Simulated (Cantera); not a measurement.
Cantera run:

```python
import numpy as np
import cantera as ct

gas_names = """
    N2O NO O3 CrO3 O2 N
""".split()
cond_names = """
    Cr2N(s) CrN(s) Cr2O3(s) Cr2O3(L)
""".split()


# ... load() reads the species with a 1 bar reference pressure and builds the phases ...
species = {s.name: s for s in load("nasa_gas.yaml", gas_names) + load("nasa_condensed.yaml", cond_names)}
# Each term lists the table entries of one substance; the one whose range holds T is used.
reactions = {
    'Cr2N + N2O(g) = 2 CrN + NO(g)':
        [(-1, ['Cr2N(s)']), (-1, ['N2O']), (2, ['CrN(s)']), (1, ['NO'])],
    'Cr2N + O3(g) = CrO3(g) + CrN':
        [(-1, ['Cr2N(s)']), (-1, ['O3']), (1, ['CrO3']), (1, ['CrN(s)'])],
    '3 O2(g) + 4 CrN = 2 Cr2O3 + 4 N(g)':
        [(-3, ['O2']), (-4, ['CrN(s)']), (2, ['Cr2O3(s)', 'Cr2O3(L)']), (4, ['N'])],
}


def pick(names, T):
    return next(species[n] for n in names if species[n].thermo.min_temp <= T <= species[n].thermo.max_temp)


results = []
for label, terms in reactions.items():
    print(label)
    print("     T/K   dH/kJ  dS/(J/K)   dG/kJ   log10 K")
    for T in [450, 525, 600, 675, 750, 825, 900, 975, 1050]:
        used = [(nu, pick(names, T)) for nu, names in terms]
        dH = sum(nu * s.thermo.h(T) for nu, s in used) / 1e6
        dS = sum(nu * s.thermo.s(T) for nu, s in used) / 1e3
        dG = dH - T * dS / 1e3
        logK = -dG * 1e6 / (ct.gas_constant * T * np.log(10))
        results.append((label, T, dH, dS, dG, logK, [s.name for _, s in used]))
        print(f"{T:8g} {dH:8.1f} {dS:8.1f} {dG:8.1f} {logK:8.2f}")
```

Result:

```
Cr2N + N2O(g) = 2 CrN + NO(g)
     T/K   dH/kJ  dS/(J/K)   dG/kJ   log10 K
     450    -96.9      7.3   -100.2    11.63
     525    -96.3      8.4   -100.8    10.02
     600    -96.0      9.0   -101.4     8.83
     675    -95.8      9.3   -102.1     7.90
     750    -95.8      9.4   -102.8     7.16
     825    -95.8      9.3   -103.5     6.55
     900    -96.0      9.1   -104.2     6.05
     975    -96.3      8.7   -104.9     5.62
    1050    -96.8      8.3   -105.5     5.25
Cr2N + O3(g) = CrO3(g) + CrN
     T/K   dH/kJ  dS/(J/K)   dG/kJ   log10 K
     450   -426.8     -1.4   -426.2    49.47
     525   -427.2     -2.3   -426.0    42.39
     600   -427.7     -3.2   -425.8    37.07
     675   -428.3     -4.1   -425.6    32.93
     750   -429.0     -5.0   -425.2    29.61
     825   -429.8     -6.0   -424.8    26.90
     900   -430.6     -7.0   -424.3    24.63
     975   -431.6     -8.1   -423.7    22.70
    1050   -432.7     -9.2   -423.1    21.05
3 O2(g) + 4 CrN = 2 Cr2O3 + 4 N(g)
     T/K   dH/kJ  dS/(J/K)   dG/kJ   log10 K
     450     93.8     19.6     84.9    -9.86
     525     95.6     23.3     83.3    -8.29
     600     97.4     26.7     81.4    -7.09
     675     99.4     29.7     79.3    -6.14
     750    101.3     32.4     77.0    -5.36
     825    103.1     34.7     74.5    -4.72
     900    104.8     36.7     71.8    -4.17
     975    106.4     38.3     69.0    -3.70
    1050    107.9     39.8     66.1    -3.29
```

Source: NASA polynomial tables (part measured, part estimated), evaluated in Cantera. Condensed species are held in their standard states even where they would react or evaporate.
